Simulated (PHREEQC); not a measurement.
Part of a PHREEQC output (ion-association model, phreeqc.dat) (species under 1e-09 mol/kgw left out):

```
Initial solution 1.

-----------------------------Solution composition------------------------------

	Elements           Molality       Moles

	C(4)              2.243e-01   2.243e-01
	Cl                6.000e-02   6.000e-02
	Na                2.886e-01   2.886e-01

----------------------------Description of solution----------------------------

                                       pH  =   8.161      Charge balance
                                       pe  =   4.000
    Specific Conductance (µS/cm,  20°C)  = 18596
                        Density (g/cm³)  =   1.01452
                               Volume (L)  =   1.00777
                        Activity of water  =   0.991
                 Ionic strength (mol/kgw)  =   2.726e-01
                       Mass of water (kg)  =   1.000e+00
                 Total alkalinity (eq/kg)  =   2.286e-01
                       Total CO2 (mol/kg)  =   2.243e-01
                       Temperature (°C)  =  20.00
                  Electrical balance (eq)  =   6.534e-12
 Percent error, 100*(Cat-|An|)/(Cat+|An|)  =   0.00
                               Iterations  =   6
                                  Total H  = 1.112278e+02
                                  Total O  = 5.617682e+01

----------------------------Distribution of species----------------------------

                                               Log       Log       Log    mole V
   Species          Molality    Activity  Molality  Activity     Gamma  cm³/mol

   OH-             1.438e-06   9.834e-07    -5.842    -6.007    -0.165     -3.59
   H+              8.761e-09   6.896e-09    -8.057    -8.161    -0.104      0.00
   H2O             5.551e+01   9.906e-01     1.744    -0.004     0.000     18.05
C(4)          2.243e-01
   HCO3-           1.997e-01   1.456e-01    -0.700    -0.837    -0.137     25.38
   NaHCO3          1.569e-02   1.671e-02    -1.804    -1.777     0.027      1.80
   NaCO3-          3.444e-03   2.541e-03    -2.463    -2.595    -0.132      0.15
   CO3-2           3.148e-03   8.892e-04    -2.502    -3.051    -0.549     -3.76
   CO2             2.293e-03   2.442e-03    -2.640    -2.612     0.027     34.19
   (CO2)2          8.673e-08   9.235e-08    -7.062    -7.035     0.027     68.37
Cl            6.000e-02
   Cl-             6.000e-02   4.168e-02    -1.222    -1.380    -0.158     18.34
Na            2.886e-01
   Na+             2.695e-01   1.983e-01    -0.570    -0.703    -0.133     -1.10
   NaHCO3          1.569e-02   1.671e-02    -1.804    -1.777     0.027      1.80
   NaCO3-          3.444e-03   2.541e-03    -2.463    -2.595    -0.132      0.15

------------------------------Saturation indices-------------------------------

  Phase               SI** log IAP   log K(293 K,   1 atm)

  CO2(g)           -1.21     -2.61   -1.41  CO2
  H2(g)           -24.36    -27.45   -3.09  H2
  H2O(g)           -1.64     -0.00    1.63  H2O
  Halite           -3.65     -2.08    1.57  NaCl
  O2(g)           -36.27    -39.13   -2.85  O2

**For a gas, SI = log10(fugacity). Fugacity = pressure * phi / 1 atm.
  For ideal gases, phi = 1.
```

### Question
What share of the Na does its main species hold, and what mean charge does dissolved Na carry?

### Answer
Na+ holds 93 % of the Na; over all its species the charge per Na is 0.92.

Precipitation was switched off in this run. Species that the database lacks are ignored. Rows of some solids may be left out of the saturation table. The pe isn't typed and stays at its default of 4, so the indices of metals, sulfur and redox gases mean little.
